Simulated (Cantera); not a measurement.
## Reactions in the system Cr-H-N

Standard-state values (1 bar) from the NASA 1993 polynomials, evaluated with Cantera. Values are per mole of reaction as written; species without (g) are pure solids or liquids, kept so even where they would boil at 1 bar.

Cr + N(g) ⇌ CrN

```json
[
 {"T (K)": "575", "ΔH° (kJ)": "-589.1", "ΔS° (J/K)": "-137.4", "ΔG° (kJ)": "-510.1", "log10 K": "46.33"},
 {"T (K)": "650", "ΔH° (kJ)": "-589.0", "ΔS° (J/K)": "-137.2", "ΔG° (kJ)": "-499.8", "log10 K": "40.16"},
 {"T (K)": "725", "ΔH° (kJ)": "-588.8", "ΔS° (J/K)": "-137.1", "ΔG° (kJ)": "-489.5", "log10 K": "35.27"},
 {"T (K)": "800", "ΔH° (kJ)": "-588.7", "ΔS° (J/K)": "-136.9", "ΔG° (kJ)": "-479.2", "log10 K": "31.29"},
 {"T (K)": "875", "ΔH° (kJ)": "-588.6", "ΔS° (J/K)": "-136.8", "ΔG° (kJ)": "-468.9", "log10 K": "27.99"},
 {"T (K)": "950", "ΔH° (kJ)": "-588.6", "ΔS° (J/K)": "-136.7", "ΔG° (kJ)": "-458.7", "log10 K": "25.22"},
 {"T (K)": "1025", "ΔH° (kJ)": "-588.5", "ΔS° (J/K)": "-136.7", "ΔG° (kJ)": "-448.4", "log10 K": "22.85"},
 {"T (K)": "1100", "ΔH° (kJ)": "-588.5", "ΔS° (J/K)": "-136.7", "ΔG° (kJ)": "-438.2", "log10 K": "20.81"}
]
```

2 Cr + 2 NH3(g) ⇌ 3 H2(g) + 2 CrN

```csv
T (K),ΔH° (kJ),ΔS° (J/K),ΔG° (kJ),log10 K
575,-127.3,71.3,-168.3,15.29
650,-124.2,76.4,-173.8,13.97
725,-121.4,80.4,-179.7,12.95
800,-118.9,83.7,-185.9,12.13
875,-116.7,86.3,-192.2,11.48
950,-114.8,88.4,-198.8,10.93
1025,-113.2,90.0,-205.5,10.47
1100,-111.9,91.2,-212.3,10.08
```
